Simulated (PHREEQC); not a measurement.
Part of a PHREEQC output (ion-association model, phreeqc.dat) (species under 1e-09 mol/kgw left out):

```
Initial solution 1.

-----------------------------Solution composition------------------------------

	Elements           Molality       Moles

	Cl                5.100e-02   5.100e-02
	Cu(2)             5.800e-03   5.800e-03
	Na                5.100e-02   5.100e-02
	S(6)              6.410e-03   6.410e-03

----------------------------Description of solution----------------------------

                                       pH  =   3.071      Charge balance
                                       pe  =   4.000
    Specific Conductance (µS/cm,  25°C)  = 6711
                        Density (g/cm³)  =   1.00015
                               Volume (L)  =   1.00382
                        Activity of water  =   0.998
                 Ionic strength (mol/kgw)  =   7.067e-02
                       Mass of water (kg)  =   1.000e+00
                 Total alkalinity (eq/kg)  =  -1.220e-03
                       Temperature (°C)  =  25.00
                  Electrical balance (eq)  =   4.940e-11
 Percent error, 100*(Cat-|An|)/(Cat+|An|)  =   0.00
                               Iterations  =   7
                                  Total H  = 1.110137e+02
                                  Total O  = 5.553186e+01

----------------------------Distribution of species----------------------------

                                               Log       Log       Log    mole V
   Species          Molality    Activity  Molality  Activity     Gamma  cm³/mol

   H+              1.012e-03   8.493e-04    -2.995    -3.071    -0.076      0.00
   H2O             5.551e+01   9.981e-01     1.744    -0.001     0.000     18.07
Cl            5.100e-02
   Cl-             5.071e-02   4.012e-02    -1.295    -1.397    -0.102     18.29
   CuCl+           2.805e-04   2.226e-04    -3.552    -3.653    -0.100      0.88
   CuCl2           4.718e-06   4.795e-06    -5.326    -5.319     0.007     31.02
Cu(2)         5.800e-03
   Cu+2            4.677e-03   2.061e-03    -2.330    -2.686    -0.356    -26.04
   CuSO4           8.373e-04   8.511e-04    -3.077    -3.070     0.007     13.09
   CuCl+           2.805e-04   2.226e-04    -3.552    -3.653    -0.100      0.88
   CuCl2           4.718e-06   4.795e-06    -5.326    -5.319     0.007     31.02
   CuOH+           3.053e-08   2.422e-08    -7.515    -7.616    -0.100     (0)
Na            5.100e-02
   Na+             5.049e-02   4.065e-02    -1.297    -1.391    -0.094     -1.16
   NaSO4-          5.094e-04   4.120e-04    -3.293    -3.385    -0.092     15.84
S(6)          6.410e-03
   SO4-2           4.855e-03   2.022e-03    -2.314    -2.694    -0.380     15.40
   CuSO4           8.373e-04   8.511e-04    -3.077    -3.070     0.007     13.09
   NaSO4-          5.094e-04   4.120e-04    -3.293    -3.385    -0.092     15.84
   HSO4-           2.084e-04   1.670e-04    -3.681    -3.777    -0.096     40.49

------------------------------Saturation indices-------------------------------

  Phase               SI** log IAP   log K(298 K,   1 atm)

  H2(g)           -14.19    -17.29   -3.10  H2
  H2O(g)           -1.50     -0.00    1.50  H2O
  Halite           -4.36     -2.79    1.57  NaCl
  O2(g)           -54.91    -57.80   -2.89  O2

**For a gas, SI = log10(fugacity). Fugacity = pressure * phi / 1 atm.
  For ideal gases, phi = 1.
```

What share of the S does its main species hold, and what mean charge does dissolved S carry?

SO4-2 holds 76 % of the S; over all its species the charge per S is -1.63.

This is a speciation only: nothing precipitates in the calculation. Rows of some solids may be left out of the saturation table. The pe isn't typed and stays at its default of 4, so the indices of metals, sulfur and redox gases mean little.
